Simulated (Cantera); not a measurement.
What does this Cantera script print?

```python
import numpy as np
import cantera as ct

gas = ct.Solution("gri30.yaml")
gas.TPX = 1650, 140000, {'C3H8': 1, 'O2': 3.85, 'N2': 14.5}
reactor = ct.IdealGasConstPressureReactor(gas, energy="on", clone=False)
net = ct.ReactorNet([reactor])
net.rtol, net.atol = 1e-08, 1e-16
show = ['C3H8', 'O2', 'CH2CO', 'H2O2', 'C2H4', 'C2H6', 'CH2']
times = np.geomspace(1e-06, 2, 10)

steps = ct.SolutionArray(gas, extra=["t"])
rows = []
print(f"{'t/s':>10s}{'T/K':>9s}{'P/Pa':>11s}" + "".join(f"{s:>11s}" for s in show))
for t in times:
    while net.time < t:
        t_next = net.step()
        steps.append(gas.state, t=t_next)
    rows.append([np.interp(t, steps.t, y) for y in (steps.T, steps.P, *steps(*show).X.T)])
    print(f"{t:10.3e}{rows[-1][0]:9.1f}{rows[-1][1]:11.4g}" + "".join(f"{x:11.3e}" for x in rows[-1][2:]))
rate = np.gradient(steps.T, steps.t)
print("integrator steps:", len(steps.t))
if steps.T.max() > steps.T[0] + 200:
    print(f"time of steepest temperature rise: {steps.t[rate.argmax()]:.4e} s")
gas.TPX = 1650, 140000, {'C3H8': 1, 'O2': 3.85, 'N2': 14.5}
gas.equilibrate("HP")
print(f"equilibrium (HP): T = {gas.T:.1f} K  " + "  ".join(f"{s} {gas[s].X[0]:.3e}" for s in show))
```

Output:

```
       t/s      T/K       P/Pa       C3H8         O2      CH2CO       H2O2       C2H4       C2H6        CH2
 1.000e-06   1641.4    1.4e+05  5.032e-02  1.985e-01  2.164e-07  1.731e-06  7.745e-04  6.556e-06  2.152e-07
 5.013e-06   1622.3    1.4e+05  4.161e-02  1.939e-01  8.124e-05  1.559e-05  8.752e-03  8.046e-04  3.993e-06
 2.513e-05   2596.9    1.4e+05  1.560e-24  1.689e-02  9.646e-08  1.484e-07  1.427e-12  2.060e-16  1.900e-08
 1.260e-04   2810.8    1.4e+05  1.163e-40  9.127e-03  5.077e-16  1.604e-07  1.163e-21  1.453e-27  2.406e-13
 6.316e-04   2870.3    1.4e+05  7.160e-40  7.015e-03  8.775e-16  1.771e-07  2.727e-21  4.002e-27  4.050e-13
 3.166e-03   2865.2    1.4e+05  8.187e-40  6.572e-03  9.040e-16  1.698e-07  2.920e-21  4.401e-27  4.056e-13
 1.587e-02   2865.2    1.4e+05  8.191e-40  6.571e-03  9.040e-16  1.698e-07  2.921e-21  4.402e-27  4.056e-13
 7.958e-02   2865.2    1.4e+05  8.191e-40  6.571e-03  9.040e-16  1.698e-07  2.921e-21  4.402e-27  4.056e-13
 3.989e-01   2865.2    1.4e+05  8.191e-40  6.571e-03  9.040e-16  1.698e-07  2.921e-21  4.402e-27  4.056e-13
 2.000e+00   2865.2    1.4e+05  8.191e-40  6.571e-03  9.040e-16  1.698e-07  2.921e-21  4.402e-27  4.056e-13
integrator steps: 1629
time of steepest temperature rise: 2.2122e-05 s
equilibrium (HP): T = 2865.2 K  C3H8 1.409e-39  O2 6.571e-03  CH2CO 9.691e-16  H2O2 1.698e-07  C2H4 3.127e-21  C2H6 6.655e-27  CH2 4.238e-13
```

Computed with Cantera and GRI-Mech 3.0 (53 species, 325 reactions). GRI-Mech 3.0 was tuned for natural gas; its chemistry of propane as a main component is partial and can be far from experiment.
